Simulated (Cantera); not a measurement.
What does this Cantera script print?

```python
import numpy as np
import cantera as ct

gas_names = """
    O3 CL O
""".split()
cond_names = """
    Sr(a) Sr(b) Sr(L) SrO(s) SrO(L) SrCL2(a) SrCL2(b) SrCL2(L)
""".split()


# ... load() reads the species with a 1 bar reference pressure and builds the phases ...
species = {s.name: s for s in load("nasa_gas.yaml", gas_names) + load("nasa_condensed.yaml", cond_names)}
# Each term lists the table entries of one substance; the one whose range holds T is used.
reactions = {
    'O3(g) + 3 Sr = 3 SrO':
        [(-1, ['O3']), (-3, ['Sr(a)', 'Sr(b)', 'Sr(L)']), (3, ['SrO(s)', 'SrO(L)'])],
    '2 Cl(g) + SrO = O(g) + SrCl2':
        [(-2, ['CL']), (-1, ['SrO(s)', 'SrO(L)']), (1, ['O']), (1, ['SrCL2(a)', 'SrCL2(b)', 'SrCL2(L)'])],
}


def pick(names, T):
    return next(species[n] for n in names if species[n].thermo.min_temp <= T <= species[n].thermo.max_temp)


results = []
for label, terms in reactions.items():
    print(label)
    print("     T/K   dH/kJ  dS/(J/K)   dG/kJ   log10 K")
    for T in [300, 750, 850, 950, 1050, 1150, 1250, 1350, 1450, 1550]:
        used = [(nu, pick(names, T)) for nu, names in terms]
        dH = sum(nu * s.thermo.h(T) for nu, s in used) / 1e6
        dS = sum(nu * s.thermo.s(T) for nu, s in used) / 1e3
        dG = dH - T * dS / 1e3
        logK = -dG * 1e6 / (ct.gas_constant * T * np.log(10))
        results.append((label, T, dH, dS, dG, logK, [s.name for _, s in used]))
        print(f"{T:8g} {dH:8.1f} {dS:8.1f} {dG:8.1f} {logK:8.2f}")
```

It prints:

```
O3(g) + 3 Sr = 3 SrO
     T/K   dH/kJ  dS/(J/K)   dG/kJ   log10 K
     300  -1917.9   -237.3  -1846.7   321.53
     750  -1910.0   -221.1  -1744.1   121.47
     850  -1910.7   -222.0  -1722.0   105.82
     950  -1908.7   -219.7  -1699.9    93.47
    1050  -1930.8   -240.9  -1677.8    83.47
    1150  -1930.4   -240.5  -1653.8    75.12
    1250  -1929.8   -240.0  -1629.7    68.10
    1350  -1929.0   -239.4  -1605.8    62.13
    1450  -1928.1   -238.8  -1581.9    56.98
    1550  -1927.1   -238.2  -1558.0    52.50
2 Cl(g) + SrO = O(g) + SrCl2
     T/K   dH/kJ  dS/(J/K)   dG/kJ   log10 K
     300   -230.2   -110.0   -197.2    34.34
     750   -226.8   -103.2   -149.5    10.41
     850   -225.6   -101.6   -139.2     8.56
     950   -223.8    -99.6   -129.2     7.10
    1050   -214.4    -90.3   -119.7     5.95
    1150   -194.0    -72.3   -110.9     5.04
    1250   -191.6    -70.3   -103.7     4.34
    1350   -189.3    -68.5    -96.8     3.75
    1450   -187.0    -66.9    -90.0     3.24
    1550   -184.7    -65.4    -83.4     2.81
```

Standard-state values (1 bar) from the NASA 1993 polynomials, evaluated with Cantera. Condensed species are held in their standard states even where they would react or evaporate.
